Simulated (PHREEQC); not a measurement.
Consider water at 25 °C with 0.2 mmol/kgw CaSO4 and 0.1 mmol/kgw NaF. Closed to the air; pH follows from the charge balance.

The numbers come from PHREEQC with the ion-association model, phreeqc.dat.

### Question
Give the saturation index SI = log(IAP/K) of Fluorite (CaF2), Gypsum (CaSO4:2H2O), before anything precipitates. Which could form?

### Answer
Fluorite -1.20; Gypsum -2.96. All of them are undersaturated. (pH 7.03.)

A positive SI says that a solid can form, not how fast.
